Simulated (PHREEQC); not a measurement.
Brine: an equilibrium model

Solution (25 °C): 0.69 mol/kgw HCl and 0.39 mol/kgw K2SO4. Closed to the air; pH follows from the charge balance.

Model: Pitzer model, pitzer.dat, run in PHREEQC.

**Question.** Give the saturation index SI = log(IAP/K) of Sylvite (KCl), Arcanite (K2SO4), before anything precipitates. Which could form?

**Answer.** Sylvite -1.61; Arcanite -1.07. All of them are undersaturated. (pH 0.45.)

In brines, pH and single-ion activities rest on the MacInnes convention.
